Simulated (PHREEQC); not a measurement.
PHREEQC input (ion-association model, phreeqc.dat):

```
SOLUTION 1
  temp 20
  units mmol/kgw
  pH 7 charge
  Cl 2.2
  Ca 1.1
  P 1.9
  Na 3.8
  S(6) 0.36
  Mg 0.36
END
```

Output (species under 1e-12 mol/kgw left out):

```
Initial solution 1.

-----------------------------Solution composition------------------------------

	Elements           Molality       Moles

	Ca                1.100e-03   1.100e-03
	Cl                2.200e-03   2.200e-03
	Mg                3.600e-04   3.600e-04
	Na                3.800e-03   3.800e-03
	P                 1.900e-03   1.900e-03
	S(6)              3.600e-04   3.600e-04

----------------------------Description of solution----------------------------

                                       pH  =   8.163      Charge balance
                                       pe  =   4.000
    Specific Conductance (µS/cm,  20°C)  = 537
                        Density (g/cm³)  =   0.99860
                               Volume (L)  =   1.00183
                        Activity of water  =   1.000
                 Ionic strength (mol/kgw)  =   8.389e-03
                       Mass of water (kg)  =   1.000e+00
                 Total alkalinity (eq/kg)  =   1.900e-03
                       Temperature (°C)  =  20.00
                  Electrical balance (eq)  =  -2.483e-17
 Percent error, 100*(Cat-|An|)/(Cat+|An|)  =  -0.00
                               Iterations  =   9
                                  Total H  = 1.110143e+02
                                  Total O  = 5.551526e+01

----------------------------Distribution of species----------------------------

                                               Log       Log       Log    mole V
   Species          Molality    Activity  Molality  Activity     Gamma  cm³/mol

   OH-             1.097e-06   9.961e-07    -5.960    -6.002    -0.042     -4.27
   H+              7.474e-09   6.872e-09    -8.126    -8.163    -0.036      0.00
   H2O             5.551e+01   9.998e-01     1.744    -0.000     0.000     18.05
Ca            1.100e-03
   Ca+2            7.573e-04   5.243e-04    -3.121    -3.280    -0.160    -18.02
   CaHPO4          2.389e-04   2.394e-04    -3.622    -3.621     0.001     (0)
   CaPO4-          8.209e-05   7.489e-05    -4.086    -4.126    -0.040     (0)
   CaSO4           2.028e-05   2.032e-05    -4.693    -4.692     0.001      7.30
   CaH2PO4+        1.390e-06   1.268e-06    -5.857    -5.897    -0.040     (0)
   CaOH+           1.392e-08   1.266e-08    -7.856    -7.898    -0.041     (0)
Cl            2.200e-03
   Cl-             2.200e-03   1.999e-03    -2.658    -2.699    -0.042     17.96
Mg            3.600e-04
   Mg+2            2.235e-04   1.556e-04    -3.651    -3.808    -0.157    -21.46
   MgHPO4          9.585e-05   9.604e-05    -4.018    -4.018     0.001     (0)
   MgPO4-          3.286e-05   2.997e-05    -4.483    -4.523    -0.040     (0)
   MgSO4           7.228e-06   7.242e-06    -5.141    -5.140     0.001      5.63
   MgH2PO4+        5.254e-07   4.793e-07    -6.280    -6.319    -0.040     (0)
   MgOH+           5.677e-08   5.192e-08    -7.246    -7.285    -0.039     (0)
Na            3.800e-03
   Na+             3.789e-03   3.451e-03    -2.421    -2.462    -0.041     -1.67
   NaHPO4-         6.755e-06   6.163e-06    -5.170    -5.210    -0.040     34.16
   NaSO4-          4.156e-06   3.792e-06    -5.381    -5.421    -0.040     14.37
P             1.900e-03
   HPO4-2          1.327e-03   9.158e-04    -2.877    -3.038    -0.161      7.07
   CaHPO4          2.389e-04   2.394e-04    -3.622    -3.621     0.001     (0)
   H2PO4-          1.143e-04   1.043e-04    -3.942    -3.982    -0.040     33.38
   MgHPO4          9.585e-05   9.604e-05    -4.018    -4.018     0.001     (0)
   CaPO4-          8.209e-05   7.489e-05    -4.086    -4.126    -0.040     (0)
   MgPO4-          3.286e-05   2.997e-05    -4.483    -4.523    -0.040     (0)
   NaHPO4-         6.755e-06   6.163e-06    -5.170    -5.210    -0.040     34.16
   CaH2PO4+        1.390e-06   1.268e-06    -5.857    -5.897    -0.040     (0)
   MgH2PO4+        5.254e-07   4.793e-07    -6.280    -6.319    -0.040     (0)
   PO4-3           1.279e-07   5.428e-08    -6.893    -7.265    -0.372    -22.33
   H3PO4           9.911e-11   9.930e-11   -10.004   -10.003     0.001     47.12
S(6)          3.600e-04
   SO4-2           3.283e-04   2.264e-04    -3.484    -3.645    -0.161     14.01
   CaSO4           2.028e-05   2.032e-05    -4.693    -4.692     0.001      7.30
   MgSO4           7.228e-06   7.242e-06    -5.141    -5.140     0.001      5.63
   NaSO4-          4.156e-06   3.792e-06    -5.381    -5.421    -0.040     14.37
   HSO4-           1.494e-10   1.359e-10    -9.826    -9.867    -0.041     39.96

------------------------------Saturation indices-------------------------------

  Phase               SI** log IAP   log K(293 K,   1 atm)

  Gypsum           -2.34     -6.93   -4.58  CaSO4:2H2O
  H2(g)           -24.37    -27.45   -3.09  H2
  H2O(g)           -1.63     -0.00    1.63  H2O
  Halite           -6.73     -5.16    1.57  NaCl
  Hydroxyapatite   10.10      7.13   -2.97  Ca5(PO4)3OH
  O2(g)           -36.26    -39.11   -2.85  O2

**For a gas, SI = log10(fugacity). Fugacity = pressure * phi / 1 atm.
  For ideal gases, phi = 1.
```

Precipitation was switched off in this run. Examples of supersaturated solids here: Hydroxyapatite. Others may be too. Rows of some solids may be left out of the saturation table. The pe isn't typed and stays at its default of 4, so the indices of metals, sulfur and redox gases mean little.
